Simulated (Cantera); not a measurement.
**Adiabatic ignition**

An adiabatic, constant-pressure homogeneous reactor starts with CH4 : O2 : N2 = 1 : 0.909 : 3.42 (molar parts), at 1075 K and 860000 Pa.

Computed with Cantera and GRI-Mech 3.0 (53 species, 325 reactions).

```
t (s)     T (K)    x CH4     x O2    x H2O2    x C2H6   x CH2CO      x H2
--------  -----  -------  -------  --------  --------  --------  --------
3.00e-6    1075    0.188    0.171  1.16e-11    <1e-12    <1e-12  1.34e-12
9.54e-6    1075    0.188    0.171  1.16e-10    <1e-12    <1e-12  8.15e-12
3.04e-5    1075    0.188    0.171   1.12e-9  8.21e-12    <1e-12  6.98e-11
9.65e-5    1075    0.188    0.171   9.91e-9  3.16e-10    <1e-12  8.48e-10
0.000307   1075    0.188    0.171   6.63e-8   1.66e-8    <1e-12   1.50e-8
0.000977   1075    0.188    0.171   1.98e-7   7.34e-7    <1e-12   2.49e-7
0.00311    1075    0.188    0.171   2.88e-7   5.92e-6  1.30e-11   1.61e-6
0.00988    1076    0.188    0.170   6.24e-7   3.10e-5  4.15e-10   9.88e-6
0.0314     1083    0.186    0.169   4.89e-6  0.000305   7.39e-8  0.000184
0.100      2058  2.33e-8  7.10e-9  6.15e-11    <1e-12  7.94e-12     0.200
```
x: mole fraction; the columns are a selection and need not sum to one.

```json
{
  "time_of_steepest_temperature_rise": "46.0 ms",
  "temperature at 0.100 s": "2058 K",
  "equilibrium_temperature": "2058 K",
  "x(CH4) at 0.100 s": "2.33e-8 (gas-phase equilibrium 2.50e-8)",
  "x(O2) at 0.100 s": "7.10e-9 (gas-phase equilibrium 7.09e-9)",
  "x(H2O2) at 0.100 s": "6.15e-11 (gas-phase equilibrium 6.15e-11)"
}
```
